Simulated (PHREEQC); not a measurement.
Part of a PHREEQC output (ion-association model, wateq4f.dat) (species under 1e-09 mol/kgw left out):

```
Initial solution 1.

-----------------------------Solution composition------------------------------

	Elements           Molality       Moles

	F                 1.700e-02   1.700e-02
	Na                1.800e-02   1.800e-02
	Ni                6.400e-05   6.400e-05
	P                 1.800e-02   1.800e-02
	S(6)              6.400e-05   6.400e-05

----------------------------Description of solution----------------------------

                                       pH  =   2.765      Charge balance
                                       pe  =   4.000
                        Activity of water  =   0.999
                 Ionic strength (mol/kgw)  =   2.013e-02
                       Mass of water (kg)  =   1.000e+00
                 Total alkalinity (eq/kg)  =  -1.700e-02
                       Temperature (°C)  =  25.00
                  Electrical balance (eq)  =  -3.045e-15
 Percent error, 100*(Cat-|An|)/(Cat+|An|)  =  -0.00
                               Iterations  =  10
                                  Total H  = 1.110654e+02
                                  Total O  = 5.557847e+01

----------------------------Distribution of species----------------------------

                                               Log       Log       Log    mole V
   Species          Molality    Activity  Molality  Activity     Gamma  cm³/mol

   H+              1.932e-03   1.718e-03    -2.714    -2.765    -0.051      0.00
   H2O             5.551e+01   9.991e-01     1.744    -0.000     0.000     18.07
F             1.700e-02
   HF              1.097e-02   1.102e-02    -1.960    -1.958     0.002     (0)
   F-              4.937e-03   4.278e-03    -2.307    -2.369    -0.062     (0)
   H2F2            3.152e-04   3.167e-04    -3.501    -3.499     0.002     (0)
   HF2-            2.088e-04   1.810e-04    -3.680    -3.742    -0.062     (0)
   NaF             3.838e-05   3.855e-05    -4.416    -4.414     0.002     (0)
   NiF+            3.399e-06   2.958e-06    -5.469    -5.529    -0.060     (0)
Na            1.800e-02
   Na+             1.796e-02   1.566e-02    -1.746    -1.805    -0.059     (0)
   NaF             3.838e-05   3.855e-05    -4.416    -4.414     0.002     (0)
   NaSO4-          2.857e-06   2.501e-06    -5.544    -5.602    -0.058     (0)
   NaHPO4-         1.627e-08   1.425e-08    -7.788    -7.846    -0.058     (0)
Ni            6.400e-05
   Ni+2            6.039e-05   3.466e-05    -4.219    -4.460    -0.241     (0)
   NiF+            3.399e-06   2.958e-06    -5.469    -5.529    -0.060     (0)
   NiSO4           2.144e-07   2.153e-07    -6.669    -6.667     0.002     (0)
P             1.800e-02
   H2PO4-          1.475e-02   1.291e-02    -1.831    -1.889    -0.058     (0)
   H3PO4           3.251e-03   3.266e-03    -2.488    -2.486     0.002     (0)
   HPO4-2          8.010e-07   4.665e-07    -6.096    -6.331    -0.235     (0)
   NaHPO4-         1.627e-08   1.425e-08    -7.788    -7.846    -0.058     (0)
S(6)          6.400e-05
   SO4-2           5.482e-05   3.187e-05    -4.261    -4.497    -0.236     (0)
   HSO4-           6.109e-06   5.323e-06    -5.214    -5.274    -0.060     (0)
   NaSO4-          2.857e-06   2.501e-06    -5.544    -5.602    -0.058     (0)
   NiSO4           2.144e-07   2.153e-07    -6.669    -6.667     0.002     (0)

------------------------------Saturation indices-------------------------------

  Phase               SI** log IAP   log K(298 K,   1 atm)

  Bunsenite       -11.38      1.07   12.45  NiO
  H2(g)           -13.53    -16.68   -3.15  H2
  H2O(g)           -1.51     -0.00    1.51  H2O
  Mirabilite       -7.00     -8.11   -1.11  Na2SO4:10H2O
  Morenosite       -6.60     -8.96   -2.36  NiSO4:7H2O
  Ni(OH)2          -9.73      1.07   10.80  Ni(OH)2
  Ni3(PO4)2       -13.90    -45.20  -31.30  Ni3(PO4)2
  Ni4(OH)6SO4     -37.75     -5.75   32.00  Ni4(OH)6SO4
  O2(g)           -56.13    -59.02   -2.89  O2
  Retgersite       -6.92     -8.96   -2.04  NiSO4:6H2O
  Thenardite       -7.93     -8.11   -0.18  Na2SO4

**For a gas, SI = log10(fugacity). Fugacity = pressure * phi / 1 atm.
  For ideal gases, phi = 1.
```

### Question
What share of the F does its main species hold, and what mean charge does dissolved F carry?

### Answer
HF holds 65 % of the F; over all its species the charge per F is -0.30.

This is a speciation only: nothing precipitates in the calculation. H3PO4, which wateq4f.dat lacks, is added to it with the constant of phreeqc.dat. The database has no phosphate complexes of Ni. Rows of some solids may be left out of the saturation table. The pe isn't typed and stays at its default of 4, so the indices of metals, sulfur and redox gases mean little.
